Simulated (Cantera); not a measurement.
Charge: 1 mol Si, 0.76 mol CO2, a varied amount of N2, held at 10.0 mbar.

Equilibrium computed with Cantera from the NASA thermochemical tables; the gas is ideal and each condensed phase is pure. Candidate condensed phases: C, Si, SiC, SiO2, Si2N2O, Si3N4; 34 gas species. N2 is the only nitrogen source here; it is nearly inert below about 1500 K, so the nitride shown seldom forms there in practice. Mutual solubility and eutectic melting of coexisting phases are not modelled. The tables hold silica as quartz up to 1696 K and as liquid above; real silica turns to tridymite and cristobalite and melts near 1996 K. The numbers say what is thermodynamically allowed, not how fast it happens.

### Question
What condenses at these points (T in K, n(N2) in mol): (1225, 19); (1150, 51); (1825, 19); (925, 99); (1750, 51); (1600, 51); (1150, 140); (1750, 37)?

### Answer
```csv
T (K),n(N2) in mol,condensed phases,Si condensed (%)
1225,19,SiO2 + Si2N2O,100.0
1150,51,SiO2 + Si2N2O,100.0
1825,19,SiC,11.8
925,99,C + SiO2 + Si2N2O,100.0
1750,51,SiC,11.9
1600,51,Si2N2O,48.0
1150,140,SiO2 + Si2N2O,100.0
1750,37,SiC + Si2N2O,23.8
```
